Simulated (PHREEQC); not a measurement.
PHREEQC input (ion-association model, phreeqc.dat):

```
SOLUTION 1
  temp 25
  units mol/kgw
  pH 7 charge
  N(5) 0.280041
  Cu(2) 0.14
END
```

Output:

```
Initial solution 1.

-----------------------------Solution composition------------------------------

	Elements           Molality       Moles

	Cu(2)             1.400e-01   1.400e-01
	N(5)              2.800e-01   2.800e-01

----------------------------Description of solution----------------------------

                                       pH  =   4.082      Charge balance
                                       pe  =   4.000
    Specific Conductance (µS/cm,  25°C)  = 22718
                        Density (g/cm³)  =   1.01829
                               Volume (L)  =   1.00783
                        Activity of water  =   0.993
                 Ionic strength (mol/kgw)  =   4.200e-01
                       Mass of water (kg)  =   1.000e+00
                 Total alkalinity (eq/kg)  =  -4.100e-05
                       Temperature (°C)  =  25.00
                  Electrical balance (eq)  =   1.257e-10
 Percent error, 100*(Cat-|An|)/(Cat+|An|)  =   0.00
                               Iterations  =   8
                                  Total H  = 1.110126e+02
                                  Total O  = 5.634641e+01

----------------------------Distribution of species----------------------------

                                               Log       Log       Log    mole V
   Species          Molality    Activity  Molality  Activity     Gamma  cm³/mol

   H+              1.075e-04   8.281e-05    -3.969    -4.082    -0.113      0.00
   OH-             1.877e-10   1.214e-10    -9.727    -9.916    -0.189     -3.07
   H2O             5.551e+01   9.929e-01     1.744    -0.003     0.000     18.07
Cu(2)         1.400e-01
   Cu+2            1.399e-01   3.676e-02    -0.854    -1.435    -0.581    -25.51
   Cu2(OH)2+2      2.983e-05   8.500e-06    -4.525    -5.071    -0.545     (0)
   CuOH+           6.648e-06   4.407e-06    -5.177    -5.356    -0.179     (0)
   Cu(OH)2         1.002e-07   1.104e-07    -6.999    -6.957     0.042     (0)
   Cu(OH)3-        1.092e-16   7.977e-17   -15.962   -16.098    -0.136     (0)
   Cu(OH)4-2       6.696e-25   1.908e-25   -24.174   -24.719    -0.545     (0)
H(0)          8.813e-20
   H2              4.407e-20   4.854e-20   -19.356   -19.314     0.042     28.61
N(5)          2.800e-01
   NO3-            2.800e-01   1.760e-01    -0.553    -0.754    -0.202     30.11
O(0)          0.000e+00
   O2              0.000e+00   0.000e+00   -53.800   -53.758     0.042     30.40

------------------------------Saturation indices-------------------------------

  Phase               SI** log IAP   log K(298 K,   1 atm)

  H2(g)           -16.21    -19.31   -3.10  H2
  H2O(g)           -1.51     -0.00    1.50  H2O
  O2(g)           -50.87    -53.76   -2.89  O2

**For a gas, SI = log10(fugacity). Fugacity = pressure * phi / 1 atm.
  For ideal gases, phi = 1.
```

This is a speciation only: nothing precipitates in the calculation. Species that the database lacks are ignored. Rows of some solids may be left out of the saturation table. The pe isn't typed and stays at its default of 4, so the indices of metals, sulfur and redox gases mean little.
